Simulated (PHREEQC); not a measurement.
Part of a PHREEQC output (ion-association model, phreeqc.dat) (species under 1e-09 mol/kgw left out):

```
Initial solution 1.

-----------------------------Solution composition------------------------------

	Elements           Molality       Moles

	C(4)              7.000e-02   7.000e-02
	Li                1.400e-01   1.400e-01

----------------------------Description of solution----------------------------

                                       pH  =  11.418      Charge balance
                                       pe  =   4.000
    Specific Conductance (µS/cm,  20°C)  = 9547
                        Density (g/cm³)  =   1.00376
                               Volume (L)  =   1.00146
                        Activity of water  =   0.996
                 Ionic strength (mol/kgw)  =   2.075e-01
                       Mass of water (kg)  =   1.000e+00
                 Total alkalinity (eq/kg)  =   1.400e-01
                       Total CO2 (mol/kg)  =   7.000e-02
                       Temperature (°C)  =  20.00
                  Electrical balance (eq)  =  -3.083e-16
 Percent error, 100*(Cat-|An|)/(Cat+|An|)  =  -0.00
                               Iterations  =   9
                                  Total H  = 1.110175e+02
                                  Total O  = 5.571875e+01

----------------------------Distribution of species----------------------------

                                               Log       Log       Log    mole V
   Species          Molality    Activity  Molality  Activity     Gamma  cm³/mol

   OH-             2.533e-03   1.788e-03    -2.596    -2.748    -0.151     -3.72
   H2O             5.551e+01   9.964e-01     1.744    -0.002     0.000     18.05
C(4)          7.000e-02
   CO3-2           6.747e-02   2.084e-02    -1.171    -1.681    -0.510     -4.05
   HCO3-           2.533e-03   1.888e-03    -2.596    -2.724    -0.128     25.17
   CO2             1.661e-08   1.742e-08    -7.780    -7.759     0.021     34.19
Li            1.400e-01
   Li+             1.400e-01   1.058e-01    -0.854    -0.975    -0.122     -0.89

------------------------------Saturation indices-------------------------------

  Phase               SI** log IAP   log K(293 K,   1 atm)

  CO2(g)           -6.35     -7.76   -1.41  CO2
  H2(g)           -30.88    -33.96   -3.09  H2
  H2O(g)           -1.64     -0.00    1.63  H2O
  O2(g)           -23.24    -26.09   -2.85  O2

**For a gas, SI = log10(fugacity). Fugacity = pressure * phi / 1 atm.
  For ideal gases, phi = 1.
```

Question: What share of the C does its main species hold, and what mean charge does dissolved C carry?

Answer: CO3-2 holds 96 % of the C; over all its species the charge per C is -1.96.

This is a speciation only: nothing precipitates in the calculation. Rows of some solids may be left out of the saturation table. The pe isn't typed and stays at its default of 4, so the indices of metals, sulfur and redox gases mean little.
